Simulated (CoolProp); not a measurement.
The fluid at 184.93 K and 5.6 MPa (liquid) is heated at constant pressure to 250.1 K. The same conditions are run with several fluids, on thermodynamics alone (safety and materials aside).

Computed with CoolProp (reference Helmholtz-energy equation of state of each fluid (methane: Setzmann 1991; R124: de Vries 1995; R1234yf: Lemmon 2022; R11: Jacobsen 1992; ethylene: Smukala 2000)).

```csv
fluid,heat (kJ/kg),final phase,final density (kg/m³)
methane,423,supercritical,52.9
R124,64.9,liquid,1520
R1234yf,75.4,liquid,1260
R11,53.3,liquid,1590
ethylene,170,liquid,438
```
